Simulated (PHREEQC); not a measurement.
1.2 mol of Quartz (SiO2) reacts with 1 kg of water at 25 °C by the database's rate law, with 12 m² per mol, salt factor 1. Oxygen alone is held at its pressure in air (log pO2 = -0.68). CO2 from the air is kept out. Precipitation was switched off in this run.

Base run: PHREEQC, ion-association model, phreeqc.dat. Each further column changes one thing. The table gives pH.

```tsv
time (s)	base	temperature from 25 to 40 °C
5.00e7	6.96	6.67
1.50e8	6.91	6.61
2.00e8	6.89	6.60
2.50e8	6.87	6.59
3.50e8	6.85	6.58
4.50e8	6.84	6.58
5.00e8	6.83	6.58
5.50e8	6.83	6.58
6.50e8	6.82	6.58
7.50e8	6.81	6.58
8.00e8	6.81	6.58
```

 Constants without temperature data keep their 25 °C values here.
